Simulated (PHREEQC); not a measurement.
Part of a PHREEQC output (ion-association model, phreeqc.dat) (species under 1e-09 mol/kgw left out):

```
Initial solution 1.

-----------------------------Solution composition------------------------------

	Elements           Molality       Moles

	K                 4.100e-05   4.100e-05
	N(5)              6.200e-03   6.200e-03
	P                 4.100e-05   4.100e-05

----------------------------Description of solution----------------------------

                                       pH  =   2.241      Charge balance
                                       pe  =   4.000
    Specific Conductance (µS/cm,  25°C)  = 2462
                        Density (g/cm³)  =   0.99725
                               Volume (L)  =   1.00315
                        Activity of water  =   1.000
                 Ionic strength (mol/kgw)  =   6.223e-03
                       Mass of water (kg)  =   1.000e+00
                 Total alkalinity (eq/kg)  =  -6.200e-03
                       Temperature (°C)  =  25.00
                  Electrical balance (eq)  =  -7.754e-19
 Percent error, 100*(Cat-|An|)/(Cat+|An|)  =  -0.00
                               Iterations  =  11
                                  Total H  = 1.110187e+02
                                  Total O  = 5.552498e+01

----------------------------Distribution of species----------------------------

                                               Log       Log       Log    mole V
   Species          Molality    Activity  Molality  Activity     Gamma  cm³/mol

   H+              6.182e-03   5.735e-03    -2.209    -2.241    -0.033      0.00
   H2O             5.551e+01   9.998e-01     1.744    -0.000     0.000     18.07
K             4.100e-05
   K+              4.100e-05   3.767e-05    -4.387    -4.424    -0.037      9.05
N(5)          6.200e-03
   NO3-            6.200e-03   5.689e-03    -2.208    -2.245    -0.037     29.53
P             4.100e-05
   H2PO4-          2.307e-05   2.127e-05    -4.637    -4.672    -0.035     33.26
   H3PO4           1.793e-05   1.796e-05    -4.746    -4.746     0.001     47.41

------------------------------Saturation indices-------------------------------

  Phase               SI** log IAP   log K(298 K,   1 atm)

  H2(g)           -12.53    -15.63   -3.10  H2
  H2O(g)           -1.50     -0.00    1.50  H2O
  O2(g)           -58.22    -61.11   -2.89  O2

**For a gas, SI = log10(fugacity). Fugacity = pressure * phi / 1 atm.
  For ideal gases, phi = 1.
```

**Question.** What share of the P does its main species hold, and what mean charge does dissolved P carry?

**Answer.** H2PO4- holds 56 % of the P; over all its species the charge per P is -0.56.

Precipitation was switched off in this run. Rows of some solids may be left out of the saturation table. The pe isn't typed and stays at its default of 4, so the indices of metals, sulfur and redox gases mean little.
